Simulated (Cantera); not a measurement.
Input (Python, Cantera):

```python
import numpy as np
import cantera as ct

gas = ct.Solution("gri30.yaml")
gas.TPX = 1100, 520000, {'C2H4': 0.0028, 'O2': 0.014, 'N2': 1}
inlet = ct.Reservoir(gas, clone=True)

reactor = ct.IdealGasConstPressureReactor(gas, energy="off", clone=False)
exhaust = ct.Reservoir(gas, clone=True)
tau = [1.7, 0.81, 0.38, 0.18, 0.085, 0.04, 0.019, 0.009, 0.0043, 0.002, 0.00095][0]
for a, b in ((inlet, reactor), (reactor, exhaust)):
    ct.MassFlowController(a, b, mdot=lambda t: reactor.mass / tau)
net = ct.ReactorNet([reactor])
show = ['C2H4', 'O2', 'HO2', 'O', 'NO', 'HCN']

rows = []
print(f"{'tau/s':>10s}{'T/K':>9s}" + "".join(f"{s:>11s}" for s in show))
for tau in [1.7, 0.81, 0.38, 0.18, 0.085, 0.04, 0.019, 0.009, 0.0043, 0.002, 0.00095]:
    net.initial_time = 0.0
    net.advance(30 * tau)
    before = gas.X
    net.advance(40 * tau)
    drift = np.max(np.abs(gas.X - before) / (gas.X + 1e-9))
    rows.append([gas.T, *gas[show].X, drift])
    print(f"{tau:10.3e}{gas.T:9.1f}" + "".join(f"{x:11.3e}" for x in gas[show].X))
```

Result:

```
     tau/s      T/K       C2H4         O2        HO2          O         NO        HCN
 1.700e+00   1100.0  2.398e-05  5.853e-03  2.652e-06  1.041e-07  5.375e-09  7.058e-11
 8.100e-01   1100.0  3.644e-05  6.022e-03  3.658e-06  1.449e-07  3.508e-09  6.216e-11
 3.800e-01   1100.0  5.663e-05  6.268e-03  4.990e-06  1.964e-07  2.102e-09  5.433e-11
 1.800e-01   1100.0  8.898e-05  6.606e-03  6.670e-06  2.556e-07  1.223e-09  5.358e-11
 8.500e-02   1100.0  1.424e-04  7.063e-03  8.802e-06  3.193e-07  7.198e-10  6.256e-11
 4.000e-02   1100.0  2.314e-04  7.658e-03  1.151e-05  3.819e-07  4.475e-10  7.780e-11
 1.900e-02   1100.0  3.743e-04  8.385e-03  1.489e-05  4.383e-07  2.982e-10  8.975e-11
 9.000e-03   1100.0  5.954e-04  9.244e-03  1.917e-05  4.903e-07  2.047e-10  8.970e-11
 4.300e-03   1100.0  9.039e-04  1.019e-02  2.434e-05  5.422e-07  1.393e-10  7.609e-11
 2.000e-03   1100.0  1.307e-03  1.119e-02  3.031e-05  5.985e-07  8.829e-11  5.375e-11
 9.500e-04   1100.0  1.736e-03  1.210e-02  3.549e-05  6.470e-07  5.159e-11  3.208e-11
```

Detailed kinetics in Cantera: GRI-Mech 3.0 (53 species, 325 reactions). GRI-Mech 3.0 was tuned for natural gas; its chemistry of ethylene as a main component is partial and can be far from experiment.
